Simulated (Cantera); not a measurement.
A Cantera script and what it prints.

```python
import numpy as np
import cantera as ct

gas_names = """
    BCL3 N H2
""".split()
cond_names = """
    B(b) B(L) NH4CL(a) NH4CL(b)
""".split()


# ... load() reads the species with a 1 bar reference pressure and builds the phases ...
species = {s.name: s for s in load("nasa_gas.yaml", gas_names) + load("nasa_condensed.yaml", cond_names)}
# Each term lists the table entries of one substance; the one whose range holds T is used.
reactions = {
    'BCl3(g) + 3 N(g) + 6 H2(g) = B + 3 NH4Cl':
        [(-1, ['BCL3']), (-3, ['N']), (-6, ['H2']), (1, ['B(b)', 'B(L)']), (3, ['NH4CL(a)', 'NH4CL(b)'])],
}


def pick(names, T):
    return next(species[n] for n in names if species[n].thermo.min_temp <= T <= species[n].thermo.max_temp)


results = []
for label, terms in reactions.items():
    print(label)
    print("     T/K   dH/kJ  dS/(J/K)   dG/kJ   log10 K")
    for T in [448, 473, 498, 523, 548, 573, 598, 623, 648, 673]:
        used = [(nu, pick(names, T)) for nu, names in terms]
        dH = sum(nu * s.thermo.h(T) for nu, s in used) / 1e6
        dS = sum(nu * s.thermo.s(T) for nu, s in used) / 1e3
        dG = dH - T * dS / 1e3
        logK = -dG * 1e6 / (ct.gas_constant * T * np.log(10))
        results.append((label, T, dH, dS, dG, logK, [s.name for _, s in used]))
        print(f"{T:8g} {dH:8.1f} {dS:8.1f} {dG:8.1f} {logK:8.2f}")
```

Result:

```
BCl3(g) + 3 N(g) + 6 H2(g) = B + 3 NH4Cl
     T/K   dH/kJ  dS/(J/K)   dG/kJ   log10 K
     448  -1957.8  -1241.8  -1401.5   163.40
     473  -1946.0  -1216.0  -1370.9   151.38
     498  -1946.6  -1217.3  -1340.4   140.59
     523  -1947.1  -1218.1  -1310.0   130.83
     548  -1947.3  -1218.5  -1279.5   121.96
     573  -1947.3  -1218.5  -1249.1   113.86
     598  -1947.1  -1218.2  -1218.6   106.44
     623  -1946.7  -1217.5  -1188.2    99.62
     648  -1946.1  -1216.5  -1157.7    93.32
     673  -1945.2  -1215.3  -1127.3    87.50
```

Cantera with NASA thermochemical tables; ideal gases at 1 bar, condensed phases pure. Condensed species are held in their standard states even where they would react or evaporate.
